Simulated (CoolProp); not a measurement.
The fluid at 293.15 K and 3.15 MPa flows at 24 m/s in a round tube of 25 mm bore and 0.25 µm roughness, fully developed (64/Re and Nu = 3.66 if laminar; Colebrook and Gnielinski if turbulent). The same conditions are run with several fluids, on thermodynamics alone (safety and materials aside).

Values from CoolProp's reference Helmholtz-energy equation of state of each fluid (R410A: Lemmon 2003; R1234yf: Lemmon 2022; R125: Lemmon 2005; C3F8 (R218): Lemmon 2006; R142b: Lemmon 2006). Blends and air are pseudo-pure fits.

Problem. Rank R410A, R1234yf, R125, C3F8 (R218), R142b by Reynolds number, highest first.

Solution. R410A (4970000), R125 (4590000), C3F8 (R218) (4180000), R1234yf (4110000), R142b (2690000)

```tsv
fluid	Darcy friction factor	pressure drop (Pa/m)	heat-transfer coefficient (W/(m² K))	mass flow (kg/h)
R410A	0.00959	121000	38400	46500
R1234yf	0.00980	127000	28900	47800
R125	0.00968	138000	30600	52700
C3F8 (R218)	0.00978	156000	25500	58700
R142b	0.0103	135000	27200	48100
```

Transport values come from each fluid's own correlations; those of R1234yf, C3F8 (R218), R142b are estimates that may be off by 10 % or more.
